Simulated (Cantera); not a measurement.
A Cantera script and its output.

```python
import numpy as np
import cantera as ct

gas = ct.Solution("gri30.yaml")
gas.TPX = 1025, 330000, {'C2H4': 1, 'O2': 4.17, 'N2': 15.7}
reactor = ct.IdealGasReactor(gas, energy="on", clone=False)
net = ct.ReactorNet([reactor])
net.rtol, net.atol = 1e-08, 1e-16
show = ['C2H4', 'O2', 'CH2CO', 'CH3', 'CH2']
times = np.geomspace(2e-06, 0.4, 13)

steps = ct.SolutionArray(gas, extra=["t"])
rows = []
print(f"{'t/s':>10s}{'T/K':>9s}{'P/Pa':>11s}" + "".join(f"{s:>11s}" for s in show))
for t in times:
    while net.time < t:
        t_next = net.step()
        steps.append(gas.state, t=t_next)
    rows.append([np.interp(t, steps.t, y) for y in (steps.T, steps.P, *steps(*show).X.T)])
    print(f"{t:10.3e}{rows[-1][0]:9.1f}{rows[-1][1]:11.4g}" + "".join(f"{x:11.3e}" for x in rows[-1][2:]))
rate = np.gradient(steps.T, steps.t)
print("integrator steps:", len(steps.t))
if steps.T.max() > steps.T[0] + 200:
    print(f"time of steepest temperature rise: {steps.t[rate.argmax()]:.4e} s")
gas.TPX = 1025, 330000, {'C2H4': 1, 'O2': 4.17, 'N2': 15.7}
gas.equilibrate("UV")
print(f"equilibrium (UV): T = {gas.T:.1f} K  " + "  ".join(f"{s} {gas[s].X[0]:.3e}" for s in show))
```

It prints:

```
       t/s      T/K       P/Pa       C2H4         O2      CH2CO        CH3        CH2
 2.000e-06   1025.0    3.3e+05  4.792e-02  1.998e-01  6.095e-17  1.553e-16  6.783e-27
 5.531e-06   1025.0    3.3e+05  4.792e-02  1.998e-01  3.163e-16  5.494e-16  3.051e-26
 1.529e-05   1025.0    3.3e+05  4.792e-02  1.998e-01  1.369e-15  1.852e-15  1.271e-25
 4.229e-05   1025.0    3.3e+05  4.792e-02  1.998e-01  5.016e-15  5.703e-15  4.597e-25
 1.170e-04   1025.0    3.3e+05  4.792e-02  1.998e-01  1.714e-14  1.572e-14  1.568e-24
 3.234e-04   1025.0    3.3e+05  4.792e-02  1.998e-01  6.455e-14  3.947e-14  5.904e-24
 8.944e-04   1025.0    3.3e+05  4.792e-02  1.998e-01  2.773e-13  8.326e-14  2.537e-23
 2.473e-03   1025.0    3.3e+05  4.792e-02  1.998e-01  1.193e-12  1.362e-13  1.091e-22
 6.840e-03   1025.0    3.3e+05  4.792e-02  1.998e-01  5.035e-12  2.267e-13  4.608e-22
 1.891e-02   1025.0    3.3e+05  4.792e-02  1.998e-01  3.151e-11  7.994e-13  2.904e-21
 5.231e-02   1025.0    3.3e+05  4.792e-02  1.998e-01  1.159e-09  2.608e-11  1.099e-19
 1.446e-01   2767.3  9.041e+05  1.143e-24  5.133e-02  6.703e-18  1.693e-15  1.608e-15
 4.000e-01   2767.3  9.041e+05  1.143e-24  5.133e-02  6.703e-18  1.693e-15  1.608e-15
integrator steps: 2248
time of steepest temperature rise: 8.5961e-02 s
equilibrium (UV): T = 2767.3 K  C2H4 1.341e-24  O2 5.133e-02  CH2CO 8.030e-18  CH3 2.350e-15  CH2 2.029e-15
```

Cantera simulation using GRI-Mech 3.0 (53 species, 325 reactions); the numbers are that mechanism's predictions, not measurements. GRI-Mech 3.0 was tuned for natural gas; its chemistry of ethylene as a main component is partial and can be far from experiment.
